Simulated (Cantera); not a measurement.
A perfectly stirred reactor is fed with C2H4 : O2 : N2 = 1 : 1.76 : 5.47 (molar parts), at 5.20 bar; it is adiabatic with a 798 K inlet, and is followed from long to short residence time, starting on the burning branch (τ in s: 0.11, 0.036, 0.012, 0.0041, 0.0014, 0.00046, 0.00015, 5.1e-05, 1.7e-05).

Model: GRI-Mech 3.0 (53 species, 325 reactions), integrated in Cantera. GRI-Mech 3.0 was tuned for natural gas; its chemistry of ethylene as a main component is partial and can be far from experiment.

Task: What does this change do: pressure from 5.20 bar to 1.00 bar?

Result: 
```csv
quantity,before,after
"blow-out, bracketed by the residence times tried","burning at 17.0 µs, the shortest tried","burning at 17.0 µs, the shortest tried"
x(C2H4) at τ = 0.110 s,1.62e-7,4.36e-7
x(O2) at τ = 0.110 s,3.44e-5,0.000125
x(CO2) at τ = 0.110 s,0.0374,0.0376
x(HCO) at τ = 0.110 s,5.49e-7,2.40e-7
x(CH3) at τ = 0.110 s,9.49e-7,1.46e-6
x(C2H4) at τ = 1.40 ms,9.92e-6,2.56e-5
x(O2) at τ = 1.40 ms,0.000222,0.000669
x(CO2) at τ = 1.40 ms,0.0375,0.0376
x(HCO) at τ = 1.40 ms,1.14e-6,1.91e-6
x(CH3) at τ = 1.40 ms,4.12e-5,5.20e-5
```

Task: What does this change do: inlet temperature 798 to 725 K?

Result: 
```csv
quantity,before,after
"blow-out, bracketed by the residence times tried","burning at 17.0 µs, the shortest tried","burning at 17.0 µs, the shortest tried"
x(C2H4) at τ = 0.110 s,1.62e-7,2.16e-7
x(O2) at τ = 0.110 s,3.44e-5,2.33e-5
x(CO2) at τ = 0.110 s,0.0374,0.0379
x(HCO) at τ = 0.110 s,5.49e-7,4.82e-7
x(CH3) at τ = 0.110 s,9.49e-7,1.39e-6
x(C2H4) at τ = 1.40 ms,9.92e-6,1.22e-5
x(O2) at τ = 1.40 ms,0.000222,0.000234
x(CO2) at τ = 1.40 ms,0.0375,0.0381
x(HCO) at τ = 1.40 ms,1.14e-6,1.12e-6
x(CH3) at τ = 1.40 ms,4.12e-5,5.26e-5
```
